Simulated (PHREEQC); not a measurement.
**Polishing slurry liquid: speciation**

A solution holds 120 mmol/kgw TMAH, 0.68 mmol/kgw H4SiO4 and 2.3 mmol/kgw KH2PO4, at 25 °C. Closed to the air; pH follows from the charge balance.

All values are PHREEQC results (ion-association model, phreeqc.dat), not measurements.

Each row changes one thing in this solution. Precipitation was switched off in this run.

| case | pH | ionic strength (mol/kgw) | PO4-3 (mol/kgw) | H3SiO4- (mol/kgw) | HPO4-2 (mol/kgw) | KHPO4- (mol/kgw) | SI of Quartz (SiO2) |
|---|---|---|---|---|---|---|---|
| as made | 12.93 | 0.129 | 0.00217 | 0.000308 | 0.000125 | 1.87e-7 | -2.75 |
| TMAH replaced by (CH3)4NF at the same molality | 6.28 | 0.123 | 1.85e-9 | 2.26e-7 | 0.000479 | 7.29e-7 | +0.76 |
| H4SiO4 from 0.00068 to 0.00034 mol/kgw | 12.93 | 0.129 | 0.00217 | 0.000154 | 0.000125 | 1.87e-7 | -3.05 |
| H4SiO4 from 0.00068 to 0.000748 mol/kgw | 12.93 | 0.129 | 0.00217 | 0.000339 | 0.000125 | 1.88e-7 | ___ |
| temperature from 25 to 70 °C | 11.71 | 0.128 | 0.00167 | 0.000389 | ___ | 8.61e-7 | -2.54 |
| diluted 100-fold with water | 11.04 | 0.00125 | 1.33e-6 | ___ | 2.17e-5 | 8.30e-10 | ___ |
| temperature from 25 to 80 °C | 11.51 | 0.128 | 0.00153 | 0.000407 | 0.000773 | 1.03e-6 | -2.50 |

Question: Some entries are withheld; supply them.

Answer: 
- H4SiO4 from 0.00068 to 0.000748 mol/kgw, SI of Quartz (SiO2): -2.70
- temperature from 25 to 70 °C, HPO4-2 (mol/kgw): 0.000631
- diluted 100-fold with water, H3SiO4- (mol/kgw): 6.37e-6
- diluted 100-fold with water, SI of Quartz (SiO2): -2.45

Species that the database lacks are ignored. Some of these states are supersaturated (in Quartz (slow to form), Chalcedony (slow to form), for instance). (CH3)4N+ isn't in the database: it is added as a free cation with an ion size of 4 Å. Away from 25 °C the constants follow the database's enthalpies or fits; those with neither stay at their 25 °C values. SiF6-2 is the database's only silicon fluoride.
